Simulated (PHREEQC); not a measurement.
PHREEQC input (ion-association model, phreeqc.dat):

```
SOLUTION 1
  temp 10
  units mmol/kgw
  pH 7 charge
END
USE solution 1
INCREMENTAL_REACTIONS true
KINETICS 1
  Quartz
    -formula SiO2
    -m0 0.12
    -parms 18 1
  -steps 40000 23400 36600 59000 93000 148000 234000 366000 590000 930000 1.48e+06 2.34e+06 3.66e+06 5.9e+06 9.3e+06 1.48e+07
  -cvode true
EQUILIBRIUM_PHASES 1
  CO2(g) -2.5 10
  O2(g) -0.68 10
SELECTED_OUTPUT 1
  -reset false
  -pH true
  -pe true
  -ionic_strength true
  -water true
  -kinetic_reactants Quartz
  -totals C Si C(-4) C(4)
  -molalities H+ H4SiO4 CO3-2 OH- O2 HCO3- CO2 (CO2)2 H3SiO4- H2SiO4-2
  -saturation_indices Quartz
PRINT
  -reset false
END
```

Selected output (columns that matter, 16 of 16 rows; time (s) added in front):

```
time (s)	mu	Si	m_H4SiO4	si_Quartz	dk_Quartz
40000	7.673e-06	2.5661e-10	2.5661e-10	-5.3777	-2.5661e-10
63400	7.673e-06	4.0673e-10	4.0673e-10	-5.1777	-1.5012e-10
100000	7.673e-06	6.4153e-10	6.4152e-10	-4.9798	-2.348e-10
159000	7.673e-06	1.02e-09	1.02e-09	-4.7784	-3.785e-10
252000	7.673e-06	1.6166e-09	1.6166e-09	-4.5784	-5.9661e-10
400000	7.673e-06	2.5661e-09	2.566e-09	-4.3777	-9.4943e-10
634000	7.673e-06	4.0671e-09	4.0671e-09	-4.1777	-1.5011e-09
1e+06	7.673e-06	6.4149e-09	6.4148e-09	-3.9798	-2.3477e-09
1.59e+06	7.673e-06	1.0199e-08	1.0199e-08	-3.7784	-3.7844e-09
2.52e+06	7.673e-06	1.6164e-08	1.6164e-08	-3.5785	-5.9646e-09
4e+06	7.673e-06	2.5654e-08	2.5654e-08	-3.3778	-9.4904e-09
6.34e+06	7.673e-06	4.0655e-08	4.0655e-08	-3.1779	-1.5001e-08
1e+07	7.673e-06	6.4109e-08	6.4108e-08	-2.9801	-2.3453e-08
1.59e+07	7.673e-06	1.0189e-07	1.0189e-07	-2.7789	-3.7782e-08
2.52e+07	7.673e-06	1.6138e-07	1.6138e-07	-2.5791	-5.9492e-08
4e+07	7.673e-06	2.559e-07	2.5589e-07	-2.3789	-9.4515e-08
```

Complexes and solids missing from the database can't appear. Away from 25 °C the constants follow the database's enthalpies or fits; those with neither stay at their 25 °C values.
